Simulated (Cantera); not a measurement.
What does this Cantera script print?

```python
import numpy as np
import cantera as ct

gas = ct.Solution("gri30.yaml")
gas.TPX = 775, 100000, {'C2H6': 1, 'O2': 3.18, 'N2': 12}
inlet = ct.Reservoir(gas, clone=True)
gas.equilibrate("HP")  # start burning
reactor = ct.IdealGasConstPressureReactor(gas, energy="on", clone=False)
exhaust = ct.Reservoir(gas, clone=True)
tau = [0.2, 0.056, 0.016, 0.0046, 0.0013, 0.00038, 0.00011, 3.1e-05, 8.9e-06][0]
for a, b in ((inlet, reactor), (reactor, exhaust)):
    ct.MassFlowController(a, b, mdot=lambda t: reactor.mass / tau)
net = ct.ReactorNet([reactor])
show = ['C2H6', 'O2', 'CH4', 'HO2', 'CH2CO']

rows = []
print(f"{'tau/s':>10s}{'T/K':>9s}" + "".join(f"{s:>11s}" for s in show))
for tau in [0.2, 0.056, 0.016, 0.0046, 0.0013, 0.00038, 0.00011, 3.1e-05, 8.9e-06]:
    net.initial_time = 0.0
    net.advance(30 * tau)
    before = gas.X
    net.advance(40 * tau)
    drift = np.max(np.abs(gas.X - before) / (gas.X + 1e-9))
    rows.append([gas.T, *gas[show].X, drift])
    print(f"{tau:10.3e}{gas.T:9.1f}" + "".join(f"{x:11.3e}" for x in gas[show].X))
```

It prints:

```
     tau/s      T/K       C2H6         O2        CH4        HO2      CH2CO
 2.000e-01   2482.9  4.025e-08  4.742e-03  1.152e-07  1.008e-06  1.471e-08
 5.600e-02   2475.2  1.431e-07  5.190e-03  3.575e-07  1.085e-06  5.354e-08
 1.600e-02   2452.7  4.963e-07  6.355e-03  8.936e-07  1.279e-06  1.971e-07
 4.600e-03   2402.4  1.691e-06  8.640e-03  1.780e-06  1.664e-06  7.409e-07
 1.300e-03   2323.9  5.728e-06  1.186e-02  3.531e-06  2.355e-06  2.667e-06
 3.800e-04   2239.9  1.884e-05  1.534e-02  8.550e-06  3.520e-06  8.412e-06
 1.100e-04   2160.9  6.856e-05  2.018e-02  2.877e-05  6.229e-06  2.772e-05
 3.100e-05   1997.3  5.218e-04  3.986e-02  3.336e-04  3.706e-05  1.773e-04
 8.900e-06    775.0  6.180e-02  1.965e-01 -2.228e-16 -1.247e-16 -4.654e-17
```

Detailed kinetics in Cantera: GRI-Mech 3.0 (53 species, 325 reactions).
